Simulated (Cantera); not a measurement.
Source: NASA polynomial tables (part measured, part estimated), evaluated in Cantera. Values are per mole of reaction as written; species without (g) are pure solids or liquids, kept so even where they would boil at 1 bar. The tables hold silica as quartz up to 1696 K and as liquid above; real silica melts near 1996 K as cristobalite.

2 O3(g) + 6 SiH2(g) ⇌ 3 SiH4(g) + 3 SiO2, with ΔH° = -4385.4 kJ and ΔS° = -985.2 J/K at 300 K.

How far is the shortcut ΔG° ≈ ΔH°(300 K) − T·ΔS°(300 K) from the full temperature-dependent value at 1098, 1248, 1398, 1548, 1698, 1848, 1998 K?


```csv
T (K),shortcut (kJ),full (kJ),difference (kJ),difference in log10 K,condensed phases
1098,-3303.7,-3300.5,-3.2,0.15,SiO2(β-quartz)
1248,-3155.9,-3153.0,-2.9,0.12,SiO2(β-quartz)
1398,-3008.1,-3006.1,-2.0,0.08,SiO2(β-quartz)
1548,-2860.4,-2859.8,-0.6,0.02,SiO2(β-quartz)
1698,-2712.6,-2714.1,1.5,-0.05,SiO2(condensed)
1848,-2564.8,-2571.3,6.5,-0.18,SiO2(condensed)
1998,-2417.0,-2429.5,12.4,-0.32,SiO2(l)
```
The shortcut ignores heat capacities and the phase changes listed.
